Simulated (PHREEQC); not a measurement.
Part of a PHREEQC output (Pitzer model, pitzer.dat) (species under 1e-09 mol/kgw left out):

```
Initial solution 1.

-----------------------------Solution composition------------------------------

	Elements           Molality       Moles

	Br                3.750e-01   3.750e-01
	C(4)              3.550e-01   3.550e-01
	K                 3.750e-01   3.750e-01
	Mg                5.500e-01   5.500e-01
	Na                3.550e-01   3.550e-01
	S(6)              5.500e-01   5.500e-01

----------------------------Description of solution----------------------------

                                       pH  =   7.132      Charge balance
                                       pe  =   4.000
    Specific Conductance (µS/cm,  33°C)  = 85359
                        Density (g/cm³)  =   1.10463
                               Volume (L)  =   1.03238
                        Activity of water  =   0.966
                 Ionic strength (mol/kgw)  =   2.915e+00
                       Mass of water (kg)  =   1.000e+00
                 Total alkalinity (eq/kg)  =   3.550e-01
                       Total CO2 (mol/kg)  =   3.550e-01
                       Temperature (°C)  =  33.00
                  Electrical balance (eq)  =   1.019e-08
 Percent error, 100*(Cat-|An|)/(Cat+|An|)  =   0.00
                               Iterations  =  17
                         Gamma iterations  =   5
                      Osmotic coefficient  =   0.76243
                         Density of water  =   0.99470
                                  Total H  = 1.113391e+02
                                  Total O  = 5.875705e+01

----------------------------Distribution of species----------------------------

                                                    MacInnes  MacInnes
                                MacInnes       Log       Log       Log    mole V
   Species          Molality    Activity  Molality  Activity     Gamma  cm³/mol

   OH-             8.096e-07   2.378e-07    -6.092    -6.624    -0.532      1.00
   H+              1.133e-07   7.386e-08    -6.946    -7.132    -0.186      0.00
   H2O             5.551e+01   9.655e-01     1.744    -0.015     0.000     18.11
Br            3.750e-01
   Br-             3.750e-01   2.401e-01    -0.426    -0.620    -0.194     26.24
C(4)          3.550e-01
   HCO3-           3.267e-01   1.333e-01    -0.486    -0.875    -0.389     31.26
   CO2             1.417e-02   2.064e-02    -1.849    -1.685     0.163     34.82
   MgCO3           7.376e-03   7.376e-03    -2.132    -2.132     0.000    -17.09
   CO3-2           6.788e-03   9.553e-05    -2.168    -4.020    -1.852      4.56
K             3.750e-01
   K+              3.750e-01   2.106e-01    -0.426    -0.677    -0.251     10.90
Mg            5.500e-01
   Mg+2            5.426e-01   8.111e-02    -0.266    -1.091    -0.825    -19.35
   MgCO3           7.376e-03   7.376e-03    -2.132    -2.132     0.000    -17.09
   MgOH+           7.652e-06   3.249e-06    -5.116    -5.488    -0.372     (0)
Na            3.550e-01
   Na+             3.550e-01   2.241e-01    -0.450    -0.650    -0.200      0.68
S(6)          5.500e-01
   SO4-2           5.500e-01   1.619e-02    -0.260    -1.791    -1.531     23.22
   HSO4-           2.405e-07   1.427e-07    -6.619    -6.846    -0.227     42.12

------------------------------Saturation indices-------------------------------

  Phase               SI** log IAP   log K(306 K,   1 atm)

  Arcanite         -1.36     -3.14   -1.78  K2SO4
  Brucite          -3.55    -14.34  -10.79  Mg(OH)2
  Burkeite        -10.73    -11.50   -0.77  Na6CO3(SO4)2
  CO2(g)           -0.13     -1.69   -1.56  CO2
  Epsomite         -1.20     -2.99   -1.79  MgSO4:7H2O
  Glaserite        -2.57     -6.26   -3.69  NaK3(SO4)2
  H2O(g)           -1.32     -0.02    1.30  H2O
  Hexahydrite      -1.38     -2.97   -1.59  MgSO4:6H2O
  Kalicinite       -1.89    -11.83   -9.94  KHCO3
  Kieserite        -2.48     -2.90   -0.41  MgSO4:H2O
  Leonhardite      -2.06     -2.94   -0.89  MgSO4:4H2O
  Leonite          -2.11     -6.09   -3.98  K2Mg(SO4)2:4H2O
  Magnesite         2.75     -5.11   -7.86  MgCO3
  Mirabilite       -2.33     -3.24   -0.92  Na2SO4:10H2O
  Misenite        -49.93    -60.74  -10.81  K8H6(SO4)7
  Nahcolite        -1.06    -11.80  -10.74  NaHCO3
  Natron           -4.65     -5.47   -0.82  Na2CO3:10H2O
  Pentahydrite     -1.67     -2.96   -1.28  MgSO4:5H2O
  Schoenite        -1.79     -6.12   -4.33  K2Mg(SO4)2:6H2O
  Thenardite       -2.75     -3.09   -0.34  Na2SO4
  Trona            -5.77    -17.15  -11.38  Na3H(CO3)2:2H2O

**For a gas, SI = log10(fugacity). Fugacity = pressure * phi / 1 atm.
  For ideal gases, phi = 1.
```

**Question.** What share of the C does its main species hold, and what mean charge does dissolved C carry?

**Answer.** HCO3- holds 92 % of the C; over all its species the charge per C is -0.96.

No solid was allowed to form. The solution is supersaturated, for example in Magnesite (slow to form), so a real one may precipitate; this is no full list. Species that the database lacks are ignored. In brines, pH and single-ion activities rest on the MacInnes convention. Rows of some solids may be left out of the saturation table. The pe isn't typed and stays at its default of 4, so the indices of metals, sulfur and redox gases mean little. Solids whose constants lack an enthalpy keep their 25 °C log K in the table.
